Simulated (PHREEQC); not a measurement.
PHREEQC input (ion-association model, phreeqc.dat):

```
SOLUTION 1
  temp 25
  units mol/kgw
  pH 7 charge
  F 0.159
  Na 0.038
  P 0.00033
  Cl 0.079
END
```

Output:

```
Initial solution 1.

-----------------------------Solution composition------------------------------

	Elements           Molality       Moles

	Cl                7.900e-02   7.900e-02
	F                 1.590e-01   1.590e-01
	Na                3.800e-02   3.800e-02
	P                 3.300e-04   3.300e-04

----------------------------Description of solution----------------------------

                                       pH  =   1.412      Charge balance
                                       pe  =   4.000
    Specific Conductance (µS/cm,  25°C)  = 20557
                        Density (g/cm³)  =   1.00061
                               Volume (L)  =   1.00632
                        Activity of water  =   0.995
                 Ionic strength (mol/kgw)  =   8.449e-02
                       Mass of water (kg)  =   1.000e+00
                 Total alkalinity (eq/kg)  =  -2.003e-01
                       Temperature (°C)  =  25.00
                  Electrical balance (eq)  =  -3.388e-13
 Percent error, 100*(Cat-|An|)/(Cat+|An|)  =  -0.00
                               Iterations  =   9
                                  Total H  = 1.112134e+02
                                  Total O  = 5.550754e+01

----------------------------Distribution of species----------------------------

                                               Log       Log       Log    mole V
   Species          Molality    Activity  Molality  Activity     Gamma  cm³/mol

   H+              4.654e-02   3.873e-02    -1.332    -1.412    -0.080      0.00
   OH-             3.357e-13   2.599e-13   -12.474   -12.585    -0.111     -3.77
   H2O             5.551e+01   9.945e-01     1.744    -0.002     0.000     18.07
Cl            7.900e-02
   Cl-             7.900e-02   6.151e-02    -1.102    -1.211    -0.109     18.32
F             1.590e-01
   HF              1.515e-01   1.545e-01    -0.819    -0.811     0.008     12.50
   F-              3.436e-03   2.660e-03    -2.464    -2.575    -0.111     -1.07
   HF2-            1.994e-03   1.577e-03    -2.700    -2.802    -0.102     22.31
   NaF             4.528e-05   4.617e-05    -4.344    -4.336     0.008      7.26
H(0)          2.083e-14
   H2              1.041e-14   1.062e-14   -13.982   -13.974     0.008     28.61
Na            3.800e-02
   Na+             3.795e-02   3.017e-02    -1.421    -1.520    -0.100     -1.12
   NaF             4.528e-05   4.617e-05    -4.344    -4.336     0.008      7.26
   NaHPO4-         5.694e-12   4.546e-12   -11.245   -11.342    -0.098     39.59
   NaOH            7.689e-25   7.840e-25   -24.114   -24.106     0.008     (0)
O(0)          0.000e+00
   O2              0.000e+00   0.000e+00   -64.445   -64.437     0.008     30.40
P             3.300e-04
   H3PO4           2.696e-04   2.749e-04    -3.569    -3.561     0.008     47.41
   H2PO4-          6.039e-05   4.821e-05    -4.219    -4.317    -0.098     33.55
   HPO4-2          1.947e-10   7.728e-11    -9.711   -10.112    -0.401      7.69
   NaHPO4-         5.694e-12   4.546e-12   -11.245   -11.342    -0.098     39.59
   PO4-3           8.309e-21   8.996e-22   -20.080   -21.046    -0.965    -21.12

------------------------------Saturation indices-------------------------------

  Phase               SI** log IAP   log K(298 K,   1 atm)

  H2(g)           -10.87    -13.97   -3.10  H2
  H2O(g)           -1.51     -0.00    1.50  H2O
  Halite           -4.30     -2.73    1.57  NaCl
  O2(g)           -61.54    -64.44   -2.89  O2

**For a gas, SI = log10(fugacity). Fugacity = pressure * phi / 1 atm.
  For ideal gases, phi = 1.
```

No solid was allowed to form. Rows of some solids may be left out of the saturation table. The pe isn't typed and stays at its default of 4, so the indices of metals, sulfur and redox gases mean little.
